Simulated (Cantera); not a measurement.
**Thermodynamics of silicon carbide growth, feed (CH₃)₂SiCl₂ + CH₄ + H₂**

A closed system holds: 1 mol (CH₃)₂SiCl₂, 0.071 mol CH₄, 6.5 mol H₂.

Cantera equilibrium calculation (NASA polynomials, part measured and part estimated; ideal gas, pure solids and liquids). Candidate condensed phases: C, C₆H₆, C₇H₈, C₈H₁₈, Si, SiC; 109 gas species. The feed counts by its element totals alone. The tables' values for SiCl₃ are old estimates. Rates play no part.

Stable condensed phases:

```
T in °C \ P in Pa
            100    270    720   1900   5200  14000  37000 100000
   2225       A      A      A      A      B      B      B      B
   2150       A      A      A      B      B      B      B      B
   2075       A      A      B      B      B      B      B      B
   2000       A      B      B      B      B      B      B      B
   1925       B      B      B      B      B      B      B      B
   1850       B      B      B      B      B      B      B      B
   1775       B      B      B      B      B      B      B      B
   1700       B      B      B      B      B      B      B      B
   1625       B      B      B      B      B      B      B      B
   1550       B      B      B      B      B      B      B      B
   1475       B      B      B      B      B      B      B      B
   1400       B      B      B      B      B      B      B      B
   1325       B      B      B      B      B      B      B      B
```

A: C; B: C + SiC.
